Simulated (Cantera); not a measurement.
Feed: 1 mol CuO, 21 mol HF, 1.4 mol O2.

Cantera equilibrium calculation (NASA polynomials, part measured and part estimated; ideal gas, pure solids and liquids). Candidate condensed phases: Cu, CuF2, CuO, Cu(OH)2, Cu2O, H2O; 27 gas species. Mutual solubility and eutectic melting of coexisting phases are not modelled. The numbers say what is thermodynamically allowed, not how fast it happens.

Stable condensed phases, one row left out:

```
T in K \ P in Pa
              1    3.2     10     32    100    320   1000   3200  10000  32000 100000
   1900       A      A      A      A      A      A      A      A      A      A      A
   1800       A      A      A      A      A      A      A      A      A      A      A
   1700       A      A      A      A      A      A      A      A      A      A      B
   1600       A      A      A      A      A      A      A      A      A      B      B
   1500       A      A      A      A      A      A      A      B      B      B      B
   1400       A      A      A      A      A      B      B      B      B      B      B
   1300       A      A      B      B      B      B      B      B      B      B      B
   1100       B      B      B      B      B      B      B      B      C      D      D
   1000       B      B      B      B      B      C      C      C      D      D      D
    900       B      B      C      C      C      C      D      D      D      D      D
    800       C      C      C      C      D      D      D      D      D      D      E
    700       C      D      D      D      D      D      D      D      D      E      E
```

A: gas only; B: Cu2O; C: CuO; D: CuF2 + CuO; E: CuF2.

Q: Give the row for 1200 K.

A: 1: Cu2O; 3.2: Cu2O; 10: Cu2O; 32: Cu2O; 100: Cu2O; 320: Cu2O; 1000: Cu2O; 3200: Cu2O; 10000: Cu2O; 32000: Cu2O; 100000: CuF2 + CuO.
